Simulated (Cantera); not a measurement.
A perfectly stirred reactor is fed with C₂H₆ : O₂ : N₂ = 1 : 2.92 : 11 (molar parts), equivalence ratio 1.2, at 1.28 atm; it is adiabatic with a 625 K inlet, and is followed from long to short residence time, starting on the burning branch (τ in s: 0.098, 0.054, 0.029, 0.016, 0.0088, 0.0048, 0.0026, 0.0014, 0.00078, 0.00043, 0.00023, 0.00013, 7e-05).

Detailed kinetics in Cantera: GRI-Mech 3.0 (53 species, 325 reactions).

Problem. Predict: blow-out, bracketed by the residence times tried; x(C₂H₆) at τ = 98.0 ms; x(O₂) at τ = 98.0 ms; x(H₂O) at τ = 98.0 ms; x(NO) at τ = 98.0 ms; x(N₂O) at τ = 98.0 ms; x(C₂H₆) at τ = 2.60 ms; x(O₂) at τ = 2.60 ms; x(H₂O) at τ = 2.60 ms; x(NO) at τ = 2.60 ms; x(N₂O) at τ = 2.60 ms.

Solution. 
```
Property                                                                           Value
------------------------------------------------  --------------------------------------
blow-out, bracketed by the residence times tried  burning at 70.0 µs, the shortest tried
x(C₂H₆) at τ = 98.0 ms                                                           1.20e-7
x(O₂) at τ = 98.0 ms                                                            0.000799
x(H₂O) at τ = 98.0 ms                                                              0.163
x(NO) at τ = 98.0 ms                                                            0.000900
x(N₂O) at τ = 98.0 ms                                                            6.01e-8
x(C₂H₆) at τ = 2.60 ms                                                           3.64e-6
x(O₂) at τ = 2.60 ms                                                             0.00360
x(H₂O) at τ = 2.60 ms                                                              0.156
x(NO) at τ = 2.60 ms                                                            0.000623
x(N₂O) at τ = 2.60 ms                                                            7.65e-8
```
